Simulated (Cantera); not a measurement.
**Thermodynamics of silicon carbide growth, feed SiH₄ + C₂H₄ + H₂ + CH₄**

Charge: 1 mol SiH₄, 0.05 mol C₂H₄, 160 mol H₂, 0.12 mol CH₄.

Method: chemical equilibrium by Gibbs-energy minimisation in Cantera with the NASA 1993 tables (ideal gas, pure condensed phases). Candidate condensed phases: C, C₆H₆, C₇H₈, C₈H₁₈, Si, SiC; 87 gas species. Mutual solubility and eutectic melting of coexisting phases are not modelled. The numbers say what is thermodynamically allowed, not how fast it happens.

Stable condensed phases:

```
T in °C \ P in Pa
            100    270    720   1900   5200  14000  37000 100000
   1800       A      B      B      B      C      C      C      C
   1725       B      B      B      C      C      C      C      C
   1650       B      B      C      C      C      C      C      C
   1575       B      C      C      C      C      C      C      C
   1500       C      C      C      C      C      C      C      C
   1425       C      C      C      C      C      C      C      C
   1350       C      C      C      C      C      C      C      C
   1275       C      C      C      C      C      C      C      C
   1200       C      C      C      C      C      C      C      C
   1125       C      C      C      C      C      C      C      C
```

A: gas only; B: SiC; C: Si + SiC.
